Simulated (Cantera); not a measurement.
Reactions in the system Cl-O-Pb

Source: NASA polynomial tables (part measured, part estimated), evaluated in Cantera. Values are per mole of reaction as written; species without (g) are pure solids or liquids, kept so even where they would boil at 1 bar.

2 PbO + 4 Cl(g) ⇌ 2 PbCl₂ + O₂(g)

| T (K) | ΔH° (kJ) | ΔS° (J/K) | ΔG° (kJ) | log10 K | condensed phases |
|---|---|---|---|---|---|
| 300 | -765.2 | -316.3 | -670.3 | 116.71 | PbO(red), PbCl₂(s) |
| 548 | -765.1 | -315.9 | -592.0 | 56.43 | PbO(red), PbCl₂(s) |
| 648 | -764.9 | -315.6 | -560.4 | 45.17 | PbO(red), PbCl₂(s) |
| 748 | -764.3 | -314.7 | -528.9 | 36.93 | PbO(red), PbCl₂(s) |
| 848 | -716.4 | -253.1 | -501.8 | 30.91 | PbO(yellow), PbCl₂(l) |
| 948 | -710.9 | -246.9 | -476.8 | 26.27 | PbO(yellow), PbCl₂(l) |
| 1048 | -705.5 | -241.6 | -452.4 | 22.55 | PbO(yellow), PbCl₂(l) |
| 1148 | -700.4 | -236.9 | -428.5 | 19.49 | PbO(yellow), PbCl₂(l) |
| 1248 | -747.3 | -277.4 | -401.0 | 16.78 | PbO(l), PbCl₂(l) |
| 1348 | -743.1 | -274.2 | -373.5 | 14.47 | PbO(l), PbCl₂(l) |
| 1448 | -738.9 | -271.2 | -346.2 | 12.49 | PbO(l), PbCl₂(l) |
